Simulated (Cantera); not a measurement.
Standard-state values (1 bar) from the NASA 1993 polynomials, evaluated with Cantera. Values are per mole of reaction as written; species without (g) are pure solids or liquids, kept so even where they would boil at 1 bar.

3 O(g) + 3 F₂(g) + 2 BN → 2 NF₃(g) + B₂O₃(g)

| T (K) | ΔH° (kJ) | ΔS° (J/K) | ΔG° (kJ) | log10 K |
|---|---|---|---|---|
| 300 | -1345.1 | -315.9 | -1250.3 | 217.70 |
| 1623 | -1356.2 | -333.6 | -814.7 | 26.22 |
| 1723 | -1356.6 | -333.9 | -781.3 | 23.69 |
| 1823 | -1356.9 | -334.1 | -747.9 | 21.43 |
| 1923 | -1357.2 | -334.2 | -714.5 | 19.41 |
| 2023 | -1357.4 | -334.3 | -681.1 | 17.59 |
| 2123 | -1357.5 | -334.4 | -647.7 | 15.94 |
| 2223 | -1357.5 | -334.4 | -614.2 | 14.43 |
| 2323 | … | … | … | … |
| 2423 | … | … | … | … |
| 2523 | -1357.0 | -334.1 | -513.9 | 10.64 |

**Question.** Complete the blanks.

**Answer.** 
- 2323, ΔH° (kJ): -1357.5
- 2323, ΔS° (J/K): -334.3
- 2323, ΔG° (kJ): -580.8
- 2323, log10 K: 13.06
- 2423, ΔH° (kJ): -1357.3
- 2423, ΔS° (J/K): -334.3
- 2423, ΔG° (kJ): -547.4
- 2423, log10 K: 11.80
